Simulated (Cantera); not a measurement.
## Thermodynamics of aluminium nitride and oxide growth, feed Al(CH₃)₃ + H₂O + N₂

Charge: 1 mol Al(CH₃)₃, 1.3 mol H₂O, a varied amount of N₂, equilibrated at 0.133 bar.

Method: chemical equilibrium by Gibbs-energy minimisation in Cantera with the NASA 1993 tables (ideal gas, pure condensed phases). Candidate condensed phases: Al, AlN, Al₂O₃, C, C₆H₆, C₇H₈, C₈H₁₈, H₂O; 148 gas species. The feed counts by its element totals alone. Mutual solubility and eutectic melting of coexisting phases are not modelled. Condensed phases not in the tables: aluminium oxynitride. Gases not in the tables: Al(OH)₃. Equilibrium is a limit: real reactors are often held back by kinetics, nucleation or transport.

Q: Map the stable condensed phases over T = 723, 873, 1023, 1173, 1323, 1473, 1623, 1773, 1923, 2073, 2223 K and n(N₂) in mol = 29, 40, 55, 76, 100, 140, 200, 270, 370, 500, 690.

A: 
```
T in K \ n(N₂) in mol
          29  40  55  76 100 140 200 270 370 500 690
   2223    A   B   B   B   B   B   B   B   B   C   C
   2073    A   A   A   A   A   A   A   A   A   A   B
   1923    A   A   A   A   A   A   A   A   A   A   A
   1773    A   A   A   A   A   A   A   A   A   A   A
   1623    A   A   A   A   A   A   A   A   A   A   A
   1473    D   A   A   A   A   A   A   A   A   A   A
   1323    D   D   D   D   D   D   D   D   A   A   A
   1173    D   D   D   D   D   D   D   D   D   D   D
   1023    D   D   D   D   D   D   D   D   D   D   D
    873    D   D   D   D   D   D   D   D   D   D   D
    723    D   D   D   D   D   D   D   D   D   D   D
```
A: AlN + C; B: C; C: gas only; D: AlN + Al₂O₃ + C.
